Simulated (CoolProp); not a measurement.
The fluid at 298.15 K and 2.3 MPa (gas) is heated at constant pressure to 322.4 K. The same conditions are run with several fluids, on thermodynamics alone (safety and materials aside).

The numbers come from the reference Helmholtz-energy equation of state of each fluid (nitrous oxide: Lemmon 2006; oxygen: Schmidt 1985; C2F6 (R116): Lemmon 2006; CHF3 (R23): Penoncello 2003; CF4 (R14): Platzer 1990) in CoolProp. The equations of Platzer and Polt are older, rougher fits.

| fluid | heat (kJ/kg) | final density (kg/m³) |
|---|---|---|
| nitrous oxide | … | … |
| oxygen | … | … |
| C2F6 (R116) | 24.1 | 149 |
| CHF3 (R23) | 23.7 | 70.2 |
| CF4 (R14) | 18.6 | 80.4 |

**Question.** What belongs in the gaps?

**Answer.** 
- nitrous oxide, heat (kJ/kg): 25.9
- nitrous oxide, final density (kg/m³): 42.1
- oxygen, heat (kJ/kg): 23.1
- oxygen, final density (kg/m³): 27.7

Above 300 K oxygen's equation is extrapolated.
